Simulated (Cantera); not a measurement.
Input (Python, Cantera):

```python
import numpy as np
import cantera as ct

gas = ct.Solution("gri30.yaml")
gas.TPX = 548, 1000000, {'C2H4': 1, 'O2': 3.9, 'N2': 14.6}
inlet = ct.Reservoir(gas, clone=True)
gas.equilibrate("HP")  # start burning
reactor = ct.IdealGasConstPressureReactor(gas, energy="on", clone=False)
exhaust = ct.Reservoir(gas, clone=True)
tau = [0.044, 0.013, 0.0041, 0.0013, 0.00038, 0.00012, 3.6e-05, 1.1e-05, 3.3e-06][0]
for a, b in ((inlet, reactor), (reactor, exhaust)):
    ct.MassFlowController(a, b, mdot=lambda t: reactor.mass / tau)
net = ct.ReactorNet([reactor])
show = ['C2H4', 'O2', 'C2H', 'H2O', 'CH3', 'H2O2']

rows = []
print(f"{'tau/s':>10s}{'T/K':>9s}" + "".join(f"{s:>11s}" for s in show))
for tau in [0.044, 0.013, 0.0041, 0.0013, 0.00038, 0.00012, 3.6e-05, 1.1e-05, 3.3e-06]:
    net.initial_time = 0.0
    net.advance(30 * tau)
    before = gas.X
    net.advance(40 * tau)
    drift = np.max(np.abs(gas.X - before) / (gas.X + 1e-9))
    rows.append([gas.T, *gas[show].X, drift])
    print(f"{tau:10.3e}{gas.T:9.1f}" + "".join(f"{x:11.3e}" for x in gas[show].X))
```

Result:

```
     tau/s      T/K       C2H4         O2        C2H        H2O        CH3       H2O2
 4.400e-02   2305.6  4.773e-07  4.432e-02  3.303e-09  1.005e-01  4.758e-08  3.022e-07
 1.300e-02   2307.4  1.542e-06  4.528e-02  1.066e-08  1.004e-01  1.564e-07  3.109e-07
 4.100e-03   2304.7  4.511e-06  4.604e-02  3.077e-08  1.002e-01  4.687e-07  3.241e-07
 1.300e-03   2292.7  1.207e-05  4.683e-02  7.906e-08  9.967e-02  1.311e-06  3.565e-07
 3.800e-04   2261.5  3.050e-05  4.827e-02  1.818e-07  9.844e-02  3.585e-06  4.489e-07
 1.200e-04   2206.2  6.847e-05  5.079e-02  3.439e-07  9.646e-02  8.729e-06  6.296e-07
 3.600e-05   2111.1  1.683e-04  5.560e-02  5.989e-07  9.351e-02  2.268e-05  9.644e-07
 1.100e-05   1954.8  5.412e-04  6.576e-02  9.075e-07  8.966e-02  6.993e-05  1.624e-06
 3.300e-06    548.0  5.128e-02  2.000e-01 -3.338e-41 -1.333e-15 -3.719e-20 -1.429e-17
```

Computed with Cantera and GRI-Mech 3.0 (53 species, 325 reactions). GRI-Mech 3.0 was tuned for natural gas; its chemistry of ethylene as a main component is partial and can be far from experiment.
